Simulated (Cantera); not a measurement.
**Reactions in the system Cr-N-O**

Standard-state values (1 bar) from the NASA 1993 polynomials, evaluated with Cantera. Values are per mole of reaction as written; species without (g) are pure solids or liquids, kept so even where they would boil at 1 bar.

5 Cr + 3 NO(g) = 3 CrN + Cr₂O₃

| T (K) | ΔH° (kJ) | ΔS° (J/K) | ΔG° (kJ) | log10 K |
|---|---|---|---|---|
| 300 | -1760.7 | -558.5 | -1593.1 | 277.38 |
| 898 | -1736.6 | -511.7 | -1277.1 | 74.28 |
| 998 | -1733.9 | -508.9 | -1226.1 | 64.17 |
| 1098 | -1731.7 | -506.7 | -1175.3 | 55.91 |
| 1198 | -1730.1 | -505.4 | -1124.7 | 49.04 |
| 1298 | -1729.3 | -504.7 | -1074.2 | 43.23 |
| 1398 | -1729.2 | -504.6 | -1023.7 | 38.25 |
| 1498 | -1729.9 | -505.1 | -973.2 | 33.94 |
| 1598 | -1731.5 | -506.1 | -922.7 | 30.16 |
| 1698 | -1733.9 | -507.6 | -872.0 | 26.82 |
